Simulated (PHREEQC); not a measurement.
PHREEQC input (ion-association model, wateq4f.dat):

```
SOLUTION 1
  temp 25
  units mol/kgw
  pH 7 charge
  Cl 0.0451
  Cu(2) 0.021
  S(6) 0.00033
  Mg 0.00033
END
```

Output (species under 1e-10 mol/kgw left out):

```
Initial solution 1.

-----------------------------Solution composition------------------------------

	Elements           Molality       Moles

	Cl                4.510e-02   4.510e-02
	Cu(2)             2.100e-02   2.100e-02
	Mg                3.300e-04   3.300e-04
	S(6)              3.300e-04   3.300e-04

----------------------------Description of solution----------------------------

                                       pH  =   2.586      Charge balance
                                       pe  =   4.000
                        Activity of water  =   0.999
                 Ionic strength (mol/kgw)  =   6.468e-02
                       Mass of water (kg)  =   1.000e+00
                 Total alkalinity (eq/kg)  =  -3.100e-03
                       Temperature (°C)  =  25.00
                  Electrical balance (eq)  =   3.511e-16
 Percent error, 100*(Cat-|An|)/(Cat+|An|)  =   0.00
                               Iterations  =   8
                                  Total H  = 1.110155e+02
                                  Total O  = 5.550754e+01

----------------------------Distribution of species----------------------------

                                               Log       Log       Log    mole V
   Species          Molality    Activity  Molality  Activity     Gamma  cm³/mol

   H+              3.077e-03   2.595e-03    -2.512    -2.586    -0.074      0.00
   H2O             5.551e+01   9.988e-01     1.744    -0.001     0.000     18.07
Cl            4.510e-02
   Cl-             4.402e-02   3.501e-02    -1.356    -1.456    -0.099     (0)
   CuCl+           1.053e-03   8.419e-04    -2.978    -3.075    -0.097     (0)
   CuCl2           1.560e-05   1.583e-05    -4.807    -4.801     0.006     (0)
   CuCl3-          2.460e-09   1.966e-09    -8.609    -8.706    -0.097     (0)
Cu(2)         2.100e-02
   Cu+2            1.980e-02   8.934e-03    -1.703    -2.049    -0.346     (0)
   CuCl+           1.053e-03   8.419e-04    -2.978    -3.075    -0.097     (0)
   CuSO4           1.323e-04   1.343e-04    -3.878    -3.872     0.006     (0)
   CuCl2           1.560e-05   1.583e-05    -4.807    -4.801     0.006     (0)
   CuOH+           4.302e-08   3.439e-08    -7.366    -7.464    -0.097     (0)
   CuCl3-          2.460e-09   1.966e-09    -8.609    -8.706    -0.097     (0)
   Cu2(OH)2+2      1.225e-09   5.175e-10    -8.912    -9.286    -0.374     (0)
Mg            3.300e-04
   Mg+2            3.275e-04   1.488e-04    -3.485    -3.827    -0.343     (0)
   MgSO4           2.531e-06   2.569e-06    -5.597    -5.590     0.006     (0)
S(6)          3.300e-04
   SO4-2           1.721e-04   7.364e-05    -3.764    -4.133    -0.369     (0)
   CuSO4           1.323e-04   1.343e-04    -3.878    -3.872     0.006     (0)
   HSO4-           2.308e-05   1.858e-05    -4.637    -4.731    -0.094     (0)
   MgSO4           2.531e-06   2.569e-06    -5.597    -5.590     0.006     (0)

------------------------------Saturation indices-------------------------------

  Phase               SI** log IAP   log K(298 K,   1 atm)

  Antlerite        -8.23      0.06    8.29  Cu3(OH)4SO4
  Atacamite        -5.14      2.20    7.34  Cu2(OH)3Cl
  Brochantite     -12.16      3.18   15.34  Cu4(OH)6SO4
  Brucite         -15.50      1.34   16.84  Mg(OH)2
  Chalcanthite     -3.54     -6.18   -2.64  CuSO4:5H2O
  Cu(OH)2          -5.52      3.12    8.64  Cu(OH)2
  CuOCuSO4        -14.59     -3.06   11.53  CuO:CuSO4
  CuSO4            -9.19     -6.18    3.01  CuSO4
  Epsomite         -5.82     -7.96   -2.14  MgSO4:7H2O
  H2(g)           -13.17    -16.32   -3.15  H2
  H2O(g)           -1.51     -0.00    1.51  H2O
  Langite         -13.61      3.18   16.79  Cu4(OH)6SO4:H2O
  Melanothallite   -8.69     -4.96    3.73  CuCl2
  O2(g)           -56.84    -59.74   -2.89  O2
  Tenorite         -4.50      3.12    7.62  CuO

**For a gas, SI = log10(fugacity). Fugacity = pressure * phi / 1 atm.
  For ideal gases, phi = 1.
```

No solid was allowed to form. Species that the database lacks are ignored. Rows of some solids may be left out of the saturation table. The pe isn't typed and stays at its default of 4, so the indices of metals, sulfur and redox gases mean little.
